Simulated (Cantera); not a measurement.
Source: NASA polynomial tables (part measured, part estimated), evaluated in Cantera. Values are per mole of reaction as written; species without (g) are pure solids or liquids, kept so even where they would boil at 1 bar. NbO: taken at fixed stoichiometry.

4 Nb₂O₅ + 3 N₂(g) ⇌ 6 NO₂(g) + 8 NbO

```tsv
T (K)	ΔH° (kJ)	ΔS° (J/K)	ΔG° (kJ)	log10 K
300	4446.0	684.6	4240.6	-738.34
773	4410.6	614.7	3935.4	-265.93
848	[?]	[?]	[?]	[?]
923	4399.3	601.3	3844.3	-217.55
998	[?]	[?]	[?]	[?]
1073	[?]	[?]	[?]	[?]
1148	4383.7	586.1	3710.8	-168.84
1223	4378.9	582.1	3667.0	-156.62
1298	4374.5	578.6	3623.5	-145.81
1373	4370.3	575.5	3580.2	-136.20
1448	[?]	[?]	[?]	[?]
```

### Question
What belongs in the gaps?

### Answer

- 848, ΔH° (kJ): 4404.9
- 848, ΔS° (J/K): 607.6
- 848, ΔG° (kJ): 3889.6
- 848, log10 K: -239.59
- 998, ΔH° (kJ): 4393.9
- 998, ΔS° (J/K): 595.6
- 998, ΔG° (kJ): 3799.4
- 998, log10 K: -198.85
- 1073, ΔH° (kJ): 4388.7
- 1073, ΔS° (J/K): 590.6
- 1073, ΔG° (kJ): 3754.9
- 1073, log10 K: -182.79
- 1448, ΔH° (kJ): 4366.5
- 1448, ΔS° (J/K): 572.8
- 1448, ΔG° (kJ): 3537.1
- 1448, log10 K: -127.59
